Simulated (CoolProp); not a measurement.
R1234yf at 254.89 K and 0.329 MPa flows at 20 m/s in a round tube of 25 mm bore and 1.5 µm roughness, fully developed (64/Re and Nu = 3.66 if laminar; Colebrook and Gnielinski if turbulent). Each further row changes one setting.

Model: reference Helmholtz-energy equation of state, Lemmon 2022, in CoolProp.

```csv
case,Reynolds number,Darcy friction factor,pressure drop (Pa/m),heat-transfer coefficient (W/(m² K)),mass flow (kg/h)
as stated,2460000,0.0119,117000,26000,43500
velocity 40 m/s,4910000,0.0114,450000,50600,87100
diameter 50 mm,4910000,0.0105,51700,23600,174000
```

Viscosity comes from a separate model (Bell 2016), an estimate that may be off by 10 % or more. Thermal conductivity comes from a separate model (Perkins 2011).
